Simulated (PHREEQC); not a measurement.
Part of a PHREEQC output (ion-association model, wateq4f.dat) (species under 1e-09 mol/kgw left out):

```
Initial solution 1.

-----------------------------Solution composition------------------------------

	Elements           Molality       Moles

	F                 1.352e-01   1.352e-01
	N(-3)             1.060e-03   1.060e-03
	Si                5.300e-04   5.300e-04
	Tma               1.200e-02   1.200e-02

----------------------------Description of solution----------------------------

                                       pH  =   2.307      Charge balance
                                       pe  =   4.000
                        Activity of water  =   0.998
                 Ionic strength (mol/kgw)  =   1.910e-02
                       Mass of water (kg)  =   1.000e+00
                 Total alkalinity (eq/kg)  =  -1.221e-01
                       Temperature (°C)  =   5.00
                  Electrical balance (eq)  =  -1.363e-15
 Percent error, 100*(Cat-|An|)/(Cat+|An|)  =  -0.00
                               Iterations  =  16
                                  Total H  = 1.111367e+02
                                  Total O  = 5.550622e+01

----------------------------Distribution of species----------------------------

                                               Log       Log       Log    mole V
   Species          Molality    Activity  Molality  Activity     Gamma  cm³/mol

   H+              5.510e-03   4.926e-03    -2.259    -2.307    -0.049      0.00
   H2O             5.551e+01   9.979e-01     1.744    -0.001     0.000     18.02
F             1.352e-01
   HF              6.605e-02   6.634e-02    -1.180    -1.178     0.002     (0)
   H2F2            2.272e-02   2.282e-02    -1.644    -1.642     0.002     (0)
   F-              1.451e-02   1.267e-02    -1.838    -1.897    -0.059     (0)
   HF2-            3.000e-03   2.618e-03    -2.523    -2.582    -0.059     (0)
   SiF6-2          5.300e-04   3.171e-04    -3.276    -3.499    -0.223     (0)
N(-3)         1.060e-03
   NH4+            1.060e-03   9.292e-04    -2.975    -3.032    -0.057     (0)
Si            5.300e-04
   SiF6-2          5.300e-04   3.171e-04    -3.276    -3.499    -0.223     (0)
Tma           1.200e-02
   Tma+            1.200e-02   1.050e-02    -1.921    -1.979    -0.058     (0)

------------------------------Saturation indices-------------------------------

  Phase               SI** log IAP   log K(278 K,   1 atm)

  Chalcedony      -10.12    -13.92   -3.80  SiO2
  Cristobalite    -10.05    -13.92   -3.88  SiO2
  H2(g)           -12.61    -15.67   -3.06  H2
  H2O(g)           -2.07     -0.00    2.06  H2O
  NH3(g)          -12.83    -10.63    2.20  NH3
  O2(g)           -65.24    -67.96   -2.71  O2
  Quartz           -9.63    -13.92   -4.30  SiO2
  Silicagel       -10.67    -13.92   -3.25  SiO2
  SiO2(a)         -11.04    -13.92   -2.89  SiO2

**For a gas, SI = log10(fugacity). Fugacity = pressure * phi / 1 atm.
  For ideal gases, phi = 1.
```

Q: What share of the F does its main species hold, and what mean charge does dissolved F carry?

A: HF holds 49 % of the F; over all its species the charge per F is -0.14.

No solid was allowed to form. Species that the database lacks are ignored. (CH3)4N+ isn't in the database: it is added as a free cation with an ion size of 4 Å. wateq4f.dat counts part of the HF as a dimer, H2F2, which phreeqc.dat doesn't know; its constant is uncertain. At this temperature some constants are extrapolated from 25 °C, and those without enthalpy data are left unchanged. SiF6-2 is the database's only silicon fluoride. Rows of some solids may be left out of the saturation table. The pe isn't typed and stays at its default of 4, so the indices of metals, sulfur and redox gases mean little. Solids whose constants lack an enthalpy keep their 25 °C log K in the table.
